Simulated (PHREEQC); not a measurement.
3.4 g of hydrous ferric oxide (600 m²/g; 0.2 weak and 0.005 strong sites per Fe, Dzombak-Morel constants, diffuse double layer) in 1 kg of water with 0.3 mol/kgw of an inert sodium salt and 0.0003 mol/kgw CdCl2, at 25 °C; the pH is set by adding NaOH or the inert anion's acid. O2 is buffered at 0.21 atm. No CO2 enters from the air. Precipitation was switched off in this run.

Base run: PHREEQC, ion-association model, wateq4f.dat. Each further column changes one thing. The table gives surface charge σ (C/m²).

```csv
pH,base,background salt from 0.3 to 0.03 mol/kgw,oxide from 3.4 to 17 g/kgw,0.02 mol/kgw Ag2SO4 added
3,0.368,0.352,0.368,0.091
4,0.349,0.276,0.350,0.090
5.5,0.212,0.114,0.213,0.080
6.5,0.109,0.050,0.107,0.055
7.5,0.038,0.015,0.035,0.021
8.5,-0.017,-0.007,-0.020,0.009
10,-0.124,-0.058,-0.131,0.008
11,-0.230,-0.132,-0.243,0.004
```

The oxide is taken as insoluble; below pH 4 it would dissolve. In at least one series the solution becomes supersaturated in solids that the run did not let form, among them Cd(OH)2, Cerargyrite, Ag2O.
